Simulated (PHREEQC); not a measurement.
0.55 g of hydrous ferric oxide (600 m²/g; 0.2 weak and 0.005 strong sites per Fe, Dzombak-Morel constants, diffuse double layer) in 1 kg of water with 0.005 mol/kgw of an inert sodium salt and 1.4e-05 mol/kgw CdCl2 and 0.0002 mol/kgw PbCl2, at 25 °C; the pH is set by adding NaOH or the inert anion's acid. Oxygen alone is held at its pressure in air (log pO2 = -0.68). No CO2 enters from the air. Nothing may precipitate in this run.

Model: ion-association model, wateq4f.dat, run in PHREEQC.

### Question
Predict Pb sorbed (%), surface charge σ (C/m²), surface potential ψ (mV) at pH = 3, 4.12, 4.88, 6.38, 8.62.

### Answer
```json
[
 {"pH": "3", "Pb sorbed (%)": "3.2", "surface charge σ (C/m²)": "0.309", "surface potential ψ (mV)": "212"},
 {"pH": "4.12", "Pb sorbed (%)": "15.4", "surface charge σ (C/m²)": "0.178", "surface potential ψ (mV)": "189"},
 {"pH": "4.88", "Pb sorbed (%)": "26.4", "surface charge σ (C/m²)": "0.107", "surface potential ψ (mV)": "164"},
 {"pH": "6.38", "Pb sorbed (%)": "97.8", "surface charge σ (C/m²)": "0.036", "surface potential ψ (mV)": "110"},
 {"pH": "8.62", "Pb sorbed (%)": "100.0", "surface charge σ (C/m²)": "-0.001", "surface potential ψ (mV)": "-8"}
]
```

The oxide is taken as insoluble; below pH 4 it would dissolve.
